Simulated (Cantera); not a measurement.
An isothermal, constant-pressure homogeneous reactor starts with C₂H₄ : O₂ : N₂ = 0.015 : 0.0036 : 1 (molar parts), equivalence ratio 12, at 1400 K and 10.0 bar. Integrator tolerance rtol = 1e-08.

Model: GRI-Mech 3.0 (53 species, 325 reactions), integrated in Cantera. GRI-Mech 3.0 was tuned for natural gas; its chemistry of ethylene as a main component is partial and can be far from experiment. GRI-Mech 3.0 stops at C3 and has no aromatics, soot or wall deposition, so with more carbon than oxygen in the feed, carbon stays in small species such as C2H2 where larger ones or solid carbon would form.

Problem. What does this change do: temperature 1400 to 950 K?

Solution. 
```tsv
quantity	before	after
x(C₂H₄) at 60.0 s	0.000849 (gas-phase equilibrium 0.000180)	0.0110 (gas-phase equilibrium 0.00261)
x(O₂) at 60.0 s	<1e-12 (gas-phase equilibrium <1e-12)	<1e-12 (gas-phase equilibrium <1e-12)
x(OH) at 60.0 s	1.57e-10 (gas-phase equilibrium <1e-12)	<1e-12 (gas-phase equilibrium <1e-12)
x(H) at 60.0 s	1.67e-7 (gas-phase equilibrium 1.89e-7)	7.46e-11 (gas-phase equilibrium 2.84e-12)
x(HCN) at 60.0 s	2.19e-7 (gas-phase equilibrium 0.0169)	1.04e-11 (gas-phase equilibrium 0.00560)
x(CO) at 60.0 s	0.00614 (gas-phase equilibrium 0.00696)	0.00396 (gas-phase equilibrium 0.00703)
```
Below about 1000 K GRI-Mech 3.0 lacks low-temperature oxidation paths.
